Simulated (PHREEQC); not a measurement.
Part of a PHREEQC output (ion-association model, wateq4f.dat) (species under 1e-09 mol/kgw left out):

```
Initial solution 1.

-----------------------------Solution composition------------------------------

	Elements           Molality       Moles

	F                 4.600e-05   4.600e-05
	Mn(2)             5.100e-02   5.100e-02
	Na                6.660e-04   6.660e-04
	S(6)              5.131e-02   5.131e-02

----------------------------Description of solution----------------------------

                                       pH  =   6.412      Charge balance
                                       pe  =   4.000
                        Activity of water  =   0.999
                 Ionic strength (mol/kgw)  =   1.212e-01
                       Mass of water (kg)  =   1.000e+00
                 Total alkalinity (eq/kg)  =  -5.445e-16
                       Temperature (°C)  =  25.00
                  Electrical balance (eq)  =   1.373e-12
 Percent error, 100*(Cat-|An|)/(Cat+|An|)  =   0.00
                               Iterations  =   6
                                  Total H  = 1.110124e+02
                                  Total O  = 5.571146e+01

----------------------------Distribution of species----------------------------

                                               Log       Log       Log    mole V
   Species          Molality    Activity  Molality  Activity     Gamma  cm³/mol

   H+              4.737e-07   3.873e-07    -6.324    -6.412    -0.088      0.00
   OH-             3.457e-08   2.581e-08    -7.461    -7.588    -0.127     (0)
   H2O             5.551e+01   9.986e-01     1.744    -0.001     0.000     18.07
F             4.600e-05
   F-              4.271e-05   3.189e-05    -4.369    -4.496    -0.127     (0)
   MnF+            3.264e-06   2.516e-06    -5.486    -5.599    -0.113     (0)
   HF              1.801e-08   1.852e-08    -7.744    -7.732     0.012     (0)
   NaF             8.709e-09   8.955e-09    -8.060    -8.048     0.012     (0)
Mn(2)         5.100e-02
   Mn+2            3.008e-02   1.140e-02    -1.522    -1.943    -0.421     (0)
   MnSO4           2.092e-02   2.151e-02    -1.680    -1.667     0.012     (0)
   MnF+            3.264e-06   2.516e-06    -5.486    -5.599    -0.113     (0)
   MnOH+           9.803e-07   7.558e-07    -6.009    -6.122    -0.113     (0)
Na            6.660e-04
   Na+             6.326e-04   4.879e-04    -3.199    -3.312    -0.113     (0)
   NaSO4-          3.340e-05   2.594e-05    -4.476    -4.586    -0.110     (0)
   NaF             8.709e-09   8.955e-09    -8.060    -8.048     0.012     (0)
S(6)          5.131e-02
   SO4-2           3.036e-02   1.061e-02    -1.518    -1.974    -0.457     (0)
   MnSO4           2.092e-02   2.151e-02    -1.680    -1.667     0.012     (0)
   NaSO4-          3.340e-05   2.594e-05    -4.476    -4.586    -0.110     (0)
   HSO4-           5.231e-07   3.994e-07    -6.281    -6.399    -0.117     (0)

------------------------------Saturation indices-------------------------------

  Phase               SI** log IAP   log K(298 K,   1 atm)

  Birnessite      -11.90     31.70   43.60  MnO2
  H2(g)           -20.82    -23.97   -3.15  H2
  H2O(g)           -1.51     -0.00    1.51  H2O
  Hausmannite      -7.57     53.46   61.03  Mn3O4
  Manganite        -4.05     21.29   25.34  MnOOH
  Mirabilite       -7.49     -8.60   -1.11  Na2SO4:10H2O
  MnSO4            -6.59     -3.92    2.67  MnSO4
  Nsutite         -10.86     31.70   42.56  MnO2
  O2(g)           -41.54    -44.43   -2.89  O2
  Pyrochroite      -4.32     10.88   15.20  Mn(OH)2
  Pyrolusite       -9.68     31.70   41.38  MnO2
  Thenardite       -8.42     -8.60   -0.18  Na2SO4

**For a gas, SI = log10(fugacity). Fugacity = pressure * phi / 1 atm.
  For ideal gases, phi = 1.
```

What share of the S does its main species hold, and what mean charge does dissolved S carry?

SO4-2 holds 59 % of the S; over all its species the charge per S is -1.18.

Precipitation was switched off in this run. Complexes and solids missing from the database can't appear. Rows of some solids may be left out of the saturation table. The pe isn't typed and stays at its default of 4, so the indices of metals, sulfur and redox gases mean little.
